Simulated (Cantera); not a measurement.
A Cantera script and its output.

```python
import numpy as np
import cantera as ct

gas = ct.Solution("gri30.yaml")
gas.TPX = 300, 17000, {'C2H6': 1, 'O2': 4.49, 'N2': 16.2}
flame = ct.FreeFlame(gas, width=0.14)
flame.set_refine_criteria(ratio=3, slope=0.08, curve=0.16)
flame.transport_model = "mixture-averaged"
flame.solve(loglevel=0, auto=True)
z, T = flame.grid, flame.T
thick = (T[-1] - T[0]) / np.gradient(T, z).max()
show = ['C2H6', 'O2', 'CH4', 'H2', 'C2H', 'NO']
print(f"laminar burning velocity  {flame.velocity[0] * 100:.3f} cm/s")
print(f"burnt temperature         {T[-1]:.1f} K")
print(f"thermal thickness         {thick * 1e3:.4f} mm")
print(f"grid points               {len(z)}")
z0 = z[flame.heat_release_rate.argmax()]
print(f"{'z/mm':>9s}{'T/K':>9s}{'u/(m/s)':>9s}" + "".join(f"{s:>11s}" for s in show))
rows = []
for k in (-3, -2, -1.5, -1, -0.5, -0.25, 0, 0.25, 0.5, 1, 2, 4, 8):
    zz = z0 + k * thick
    rows.append([k * thick, np.interp(zz, z, T), np.interp(zz, z, flame.velocity),
                 *(np.interp(zz, z, flame.X[gas.species_index(s)]) for s in show)])
    print(f"{rows[-1][0] * 1e3:9.3f}{rows[-1][1]:9.1f}{rows[-1][2]:9.3f}" + "".join(f"{x:11.3e}" for x in rows[-1][3:]))
```

Output:

```
laminar burning velocity  48.368 cm/s
burnt temperature         2045.6 K
thermal thickness         1.8981 mm
grid points               150
     z/mm      T/K  u/(m/s)       C2H6         O2        CH4         H2        C2H         NO
   -5.694    300.0    0.484  4.609e-02  2.069e-01  8.967e-08  3.729e-04  3.074e-34  6.666e-12
   -3.796    300.9    0.486  4.604e-02  2.067e-01  1.741e-06  1.378e-03  1.351e-30  1.507e-10
   -2.847    305.2    0.493  4.596e-02  2.061e-01  9.770e-06  2.763e-03  6.686e-28  9.698e-10
   -1.898    348.5    0.566  4.531e-02  2.025e-01  8.769e-05  5.875e-03  7.614e-23  1.334e-08
   -0.949    738.0    1.224  3.434e-02  1.707e-01  7.840e-04  1.122e-02  5.270e-13  3.621e-07
   -0.475   1146.8    1.935  1.681e-02  1.332e-01  1.364e-03  1.372e-02  1.282e-09  9.466e-07
    0.000   1517.8    2.596  1.554e-03  9.169e-02  8.664e-04  1.350e-02  1.571e-07  1.863e-06
    0.475   1640.8    2.809  8.336e-06  6.903e-02  1.139e-04  9.434e-03  9.737e-08  2.952e-06
    0.949   1670.3    2.849  1.496e-08  6.063e-02  7.547e-06  7.365e-03  4.352e-09  3.724e-06
    1.898   1705.8    2.893  9.268e-14  5.503e-02  2.388e-08  6.947e-03  3.067e-12  4.775e-06
    3.796   1751.7    2.957  7.509e-20  5.207e-02  4.363e-12  6.799e-03  1.110e-16  6.457e-06
    7.592   1810.9    3.045  4.269e-27  5.031e-02  9.977e-18  5.884e-03  4.854e-23  9.265e-06
   15.184   1879.1    3.146 -3.167e-31  4.857e-02  3.627e-19  4.493e-03  9.337e-27  1.393e-05
```

Cantera simulation using GRI-Mech 3.0 (53 species, 325 reactions); the numbers are that mechanism's predictions, not measurements. Burning velocities carry a grid error of a few per cent, more on coarse grids.
